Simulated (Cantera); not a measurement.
Source: NASA polynomial tables (part measured, part estimated), evaluated in Cantera. Values are per mole of reaction as written; species without (g) are pure solids or liquids, kept so even where they would boil at 1 bar. TiO: taken at fixed stoichiometry.

3 Ti3O5 → TiO(g) + 2 Ti4O7

| T (K) | ΔH° (kJ) | ΔS° (J/K) | ΔG° (kJ) | log10 K | condensed phases |
|---|---|---|---|---|---|
| 1150 | 581.9 | 147.7 | 412.1 | -18.72 | Ti3O5(s), Ti4O7(s) |
| 1350 | 577.4 | 144.1 | 382.9 | -14.81 | Ti3O5(s), Ti4O7(s) |
| 1550 | ___ | ___ | ___ | ___ | Ti3O5(s), Ti4O7(s) |
| 1750 | 555.9 | 130.4 | 327.7 | -9.78 | Ti3O5(s), Ti4O7(s) |
| 1950 | 538.5 | 121.0 | 302.6 | -8.10 | Ti3O5(s), Ti4O7(s) |
| 2150 | 472.6 | 100.2 | 257.2 | -6.25 | Ti3O5(l), Ti4O7(l) |
| 2350 | ___ | ___ | ___ | ___ | Ti3O5(l), Ti4O7(l) |

**Question.** What belongs in the gaps?

**Answer.** 
- 1550, ΔH° (kJ): 568.8
- 1550, ΔS° (J/K): 138.2
- 1550, ΔG° (kJ): 354.6
- 1550, log10 K: -11.95
- 2350, ΔH° (kJ): 467.0
- 2350, ΔS° (J/K): 97.7
- 2350, ΔG° (kJ): 237.4
- 2350, log10 K: -5.28
